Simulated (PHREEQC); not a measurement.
PHREEQC input (ion-association model, phreeqc.dat):

```
SOLUTION 1
  temp 80
  units mol/kgw
  pH 7 charge
  S(6) 0.153198
  Al 0.000132
  Mn(2) 0.023
END
```

Output (species under 1e-12 mol/kgw left out):

```
Initial solution 1.

-----------------------------Solution composition------------------------------

	Elements           Molality       Moles

	Al                1.320e-04   1.320e-04
	Mn(2)             2.300e-02   2.300e-02
	S(6)              1.532e-01   1.532e-01

----------------------------Description of solution----------------------------

                                       pH  =   1.019      Charge balance
                                       pe  =   4.000
    Specific Conductance (µS/cm,  80°C)  = 101783
                        Density (g/cm³)  =   0.98216
                               Volume (L)  =   1.03470
                        Activity of water  =   0.995
                 Ionic strength (mol/kgw)  =   1.847e-01
                       Mass of water (kg)  =   1.000e+00
                 Total alkalinity (eq/kg)  =  -2.600e-01
                       Temperature (°C)  =  80.00
                  Electrical balance (eq)  =   1.832e-15
 Percent error, 100*(Cat-|An|)/(Cat+|An|)  =   0.00
                               Iterations  =  15
                                  Total H  = 1.112724e+02
                                  Total O  = 5.611901e+01

----------------------------Distribution of species----------------------------

                                               Log       Log       Log    mole V
   Species          Molality    Activity  Molality  Activity     Gamma  cm³/mol

   H+              1.224e-01   9.578e-02    -0.912    -1.019    -0.106      0.00
   OH-             3.895e-12   2.678e-12   -11.410   -11.572    -0.163     -3.82
   H2O             5.551e+01   9.950e-01     1.744    -0.002     0.000     18.54
Al            1.320e-04
   AlSO4+          8.360e-05   5.941e-05    -4.078    -4.226    -0.148     (0)
   Al+3            3.568e-05   3.938e-06    -4.448    -5.405    -0.957    -44.54
   Al(SO4)2-       8.569e-06   6.089e-06    -5.067    -5.215    -0.148     (0)
   AlHSO4+2        4.113e-06   1.132e-06    -5.386    -5.946    -0.560     (0)
   AlOH+2          3.591e-08   1.012e-08    -7.445    -7.995    -0.550    -29.03
   Al(OH)2+        3.706e-11   2.700e-11   -10.431   -10.569    -0.138     (0)
Mn(2)         2.300e-02
   Mn+2            1.739e-02   5.198e-03    -1.760    -2.284    -0.524    -18.28
   MnSO4           5.612e-03   5.856e-03    -2.251    -2.232     0.018      8.93
   MnOH+           8.479e-11   6.112e-11   -10.072   -10.214    -0.142     (0)
S(6)          1.532e-01
   HSO4-           1.376e-01   9.970e-02    -0.861    -1.001    -0.140     41.87
   SO4-2           9.842e-03   2.613e-03    -2.007    -2.583    -0.576     17.52
   MnSO4           5.612e-03   5.856e-03    -2.251    -2.232     0.018      8.93
   AlSO4+          8.360e-05   5.941e-05    -4.078    -4.226    -0.148     (0)
   Al(SO4)2-       8.569e-06   6.089e-06    -5.067    -5.215    -0.148     (0)
   AlHSO4+2        4.113e-06   1.132e-06    -5.386    -5.946    -0.560     (0)

------------------------------Saturation indices-------------------------------

  Phase               SI** log IAP   log K(353 K,   1 atm)

  Al(OH)3(a)      -10.13     -2.36    7.77  Al(OH)3
  Gibbsite         -7.86     -2.36    5.51  Al(OH)3
  H2(g)           -10.26    -13.39   -3.13  H2
  H2O(g)           -0.34     -0.00    0.33  H2O
  Hausmannite     -40.25      9.29   49.54  Mn3O4
  Manganite       -20.57      4.77   25.34  MnOOH
  O2(g)           -47.52    -50.62   -3.11  O2
  Pyrochroite     -15.45     -0.25   15.20  Mn(OH)2
  Pyrolusite      -24.16      9.78   33.95  MnO2:H2O

**For a gas, SI = log10(fugacity). Fugacity = pressure * phi / 1 atm.
  For ideal gases, phi = 1.
```

No solid was allowed to form. Species that the database lacks are ignored. Away from 25 °C the constants follow the database's enthalpies or fits; those with neither stay at their 25 °C values. Rows of some solids may be left out of the saturation table. The pe isn't typed and stays at its default of 4, so the indices of metals, sulfur and redox gases mean little. Solids whose constants lack an enthalpy keep their 25 °C log K in the table.
